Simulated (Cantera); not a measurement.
A perfectly stirred reactor is fed with C₂H₄ : O₂ : N₂ = 0.0046 : 0.007 : 1 (molar parts), equivalence ratio 2.0, at 7.30 atm; it is held at 1423 K, and followed from long to short residence time.

Detailed kinetics in Cantera: GRI-Mech 3.0 (53 species, 325 reactions). GRI-Mech 3.0 was tuned for natural gas; its chemistry of ethylene as a main component is partial and can be far from experiment.

One state of this run: x C₂H₄ = 0.000114; x O₂ = 0.000259; x CO = 0.00450; x CO₂ = 0.00199; x CH₂O = 1.56e-6; x CH₄ = 0.000280; x CH₂CO = 1.27e-5. x: mole fraction; the columns are a selection and need not sum to one.

Which value of τ (s) does it belong to?
(A) 0.24
(B) 0.044
(C) 0.077
(D) 0.42

A, 0.24
